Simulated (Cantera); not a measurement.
A Cantera script and what it prints.

```python
import numpy as np
import cantera as ct

gas_names = """
    C CF CF2 CF3 CF4 C2 C2F2 C2F4 C3 C4 C5 F F2
""".split()
cond_names = """
    C(gr)
""".split()


# ... load() reads the species with a 1 bar reference pressure and builds the phases ...
atoms = {
    'C2F6': {'C': 2, 'F': 6},
}
top_T = {'C(gr)': 4500}  # K; cautious upper limits of use, not melting points


# ... equilibrate(T, P, feed) seeds the gas with the atoms and calls Mixture.equilibrate('TP', solver="vcs", rtol=1e-11, max_steps=5000) ...
results = []
feed = {'C2F6': 1}  # mol
T = 2248  # K
P = 100000  # Pa
mix = equilibrate(T, P, feed)
results.append((T, P, feed, dict(zip(mix.species_names, mix.species_moles))))
x = sorted(zip(gas.X, gas.species_names), reverse=True)
print(f"T = {T:g} K  P = {P:g} Pa  gas = {mix.phase_moles(0):.4g} mol")
print("   x: " + "  ".join(f"{s} {v:.3e}" for v, s in x if v > 0.001))
print("   condensed (mol): " + ("  ".join(f"{mix.phase(i).name} {mix.phase_moles(i):.4g}"
      for i in range(1, mix.n_phases) if mix.phase_moles(i) > 1e-12) or "none"))
```

Result:

```
T = 2248 K  P = 100000 Pa  gas = 1.567 mol
   x: CF4 9.130e-01  CF2 6.577e-02  CF3 1.201e-02  F 9.053e-03
   condensed (mol): C(gr) 0.4471
```

These are equilibrium values from Cantera (NASA tables, ideal gas, pure condensed phases), not measurements of a reactor. The feed counts by its element totals alone. The tables' values for C2F4 are old estimates; treat these amounts as uncertain. Gases not in the tables: C2F6 and larger saturated fluorocarbons.
